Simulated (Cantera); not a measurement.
A perfectly stirred reactor is fed with C₂H₆ : O₂ : N₂ = 1 : 5.74 : 21.6 (molar parts), at 1000000 Pa; it is adiabatic with a 650 K inlet, and is followed from long to short residence time, starting on the burning branch (τ in s: 0.23, 0.077, 0.026, 0.009, 0.0031, 0.0011, 0.00036, 0.00012, 4.2e-05).

Cantera simulation using GRI-Mech 3.0 (53 species, 325 reactions); the numbers are that mechanism's predictions, not measurements.

Q: What does this change do: pressure from 1000000 Pa to 83000 Pa?

A: 
| quantity | before | after |
|---|---|---|
| blow-out, bracketed by the residence times tried | burning at 42.0 µs, the shortest tried | burning at 0.120 ms, out at 42.0 µs |
| x(C₂H₆) at τ = 0.230 s | 6.34e-8 | 2.85e-7 |
| x(O₂) at τ = 0.230 s | 0.0771 | 0.0772 |
| x(H₂O₂) at τ = 0.230 s | 1.66e-7 | 5.21e-8 |
| x(CH₂O) at τ = 0.230 s | 4.04e-8 | 2.14e-7 |
| x(N₂O) at τ = 0.230 s | 7.84e-7 | 2.96e-7 |
| x(C₂H₆) at τ = 3.10 ms | 3.18e-6 | 7.77e-6 |
| x(O₂) at τ = 3.10 ms | 0.0777 | 0.0784 |
| x(H₂O₂) at τ = 3.10 ms | 2.98e-7 | 1.76e-7 |
| x(CH₂O) at τ = 3.10 ms | 1.58e-6 | 5.28e-6 |
| x(N₂O) at τ = 3.10 ms | 1.80e-6 | 3.85e-7 |
